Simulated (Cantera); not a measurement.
An isothermal, constant-pressure homogeneous reactor starts with CH₂O : O₂ : N₂ : CH₄ = 0.0096 : 0.037 : 1 : 0.056 (molar parts), at 1298 K and 0.987 atm.

Computed with Cantera and GRI-Mech 3.0 (53 species, 325 reactions). The temperature is held fixed by assumption; the heat of reaction is taken as removed at once.

x: mole fraction; the columns are a selection and need not sum to one.

```csv
t (s),x CH₂O,x O₂,x CO,x H₂,x H₂O₂
7.00e-5,0.00870,0.0335,8.86e-6,3.07e-6,…
0.000247,0.00857,0.0334,0.000145,6.09e-5,…
0.000874,0.00481,0.0294,0.00636,0.00428,…
0.00309,0.00203,0.0256,0.0115,0.00853,…
0.0109,0.000707,0.0230,0.0143,0.0111,…
0.0385,0.000242,0.0188,0.0168,0.0143,…
0.136,4.74e-5,0.00446,0.0267,0.0260,…
0.481,3.13e-6,0.000550,0.0296,0.0307,8.25e-10
1.70,3.92e-7,8.95e-5,0.0295,0.0319,6.25e-11
6.00,2.63e-8,3.92e-6,0.0290,0.0330,2.10e-12
```

### Question
Fill in the missing entries.

### Answer

- 7.00e-5, x H₂O₂: 1.35e-6
- 0.000247, x H₂O₂: 1.63e-5
- 0.000874, x H₂O₂: 4.32e-5
- 0.00309, x H₂O₂: 3.52e-6
- 0.0109, x H₂O₂: 5.19e-7
- 0.0385, x H₂O₂: 1.67e-7
- 0.136, x H₂O₂: 2.58e-8
